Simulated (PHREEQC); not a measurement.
PHREEQC input (ion-association model, phreeqc.dat):

```
SOLUTION 1
  temp 25
  units mmol/kgw
  pH 7 charge
  S(6) 7.8
  N(5) 4.8
  K 5.2
  P 0.4
END
```

Output (species under 1e-08 mol/kgw left out):

```
Initial solution 1.

-----------------------------Solution composition------------------------------

	Elements           Molality       Moles

	K                 5.200e-03   5.200e-03
	N(5)              4.800e-03   4.800e-03
	P                 4.000e-04   4.000e-04
	S(6)              7.800e-03   7.800e-03

----------------------------Description of solution----------------------------

                                       pH  =   1.966      Charge balance
                                       pe  =   4.000
    Specific Conductance (µS/cm,  25°C)  = 5268
                        Density (g/cm³)  =   0.99794
                               Volume (L)  =   1.00337
                        Activity of water  =   0.999
                 Ionic strength (mol/kgw)  =   2.187e-02
                       Mass of water (kg)  =   1.000e+00
                 Total alkalinity (eq/kg)  =  -1.560e-02
                       Temperature (°C)  =  25.00
                  Electrical balance (eq)  =  -1.735e-18
 Percent error, 100*(Cat-|An|)/(Cat+|An|)  =  -0.00
                               Iterations  =  10
                                  Total H  = 1.110288e+02
                                  Total O  = 5.555342e+01

----------------------------Distribution of species----------------------------

                                               Log       Log       Log    mole V
   Species          Molality    Activity  Molality  Activity     Gamma  cm³/mol

   H+              1.221e-02   1.082e-02    -1.913    -1.966    -0.052      0.00
   H2O             5.551e+01   9.995e-01     1.744    -0.000     0.000     18.07
K             5.200e-03
   K+              5.108e-03   4.406e-03    -2.292    -2.356    -0.064      9.11
   KSO4-           9.229e-05   8.043e-05    -4.035    -4.095    -0.060     34.21
N(5)          4.800e-03
   NO3-            4.800e-03   4.125e-03    -2.319    -2.385    -0.066     29.60
P             4.000e-04
   H3PO4           2.320e-04   2.332e-04    -3.634    -3.632     0.002     47.41
   H2PO4-          1.680e-04   1.464e-04    -3.775    -3.835    -0.060     33.34
S(6)          7.800e-03
   SO4-2           4.552e-03   2.598e-03    -2.342    -2.585    -0.244     14.95
   HSO4-           3.155e-03   2.733e-03    -2.501    -2.563    -0.062     40.38
   KSO4-           9.229e-05   8.043e-05    -4.035    -4.095    -0.060     34.21

------------------------------Saturation indices-------------------------------

  Phase               SI** log IAP   log K(298 K,   1 atm)

  H2(g)           -11.98    -15.08   -3.10  H2
  H2O(g)           -1.50     -0.00    1.50  H2O
  O2(g)           -59.33    -62.22   -2.89  O2

**For a gas, SI = log10(fugacity). Fugacity = pressure * phi / 1 atm.
  For ideal gases, phi = 1.
```

Precipitation was switched off in this run. Species that the database lacks are ignored. Rows of some solids may be left out of the saturation table. The pe isn't typed and stays at its default of 4, so the indices of metals, sulfur and redox gases mean little.
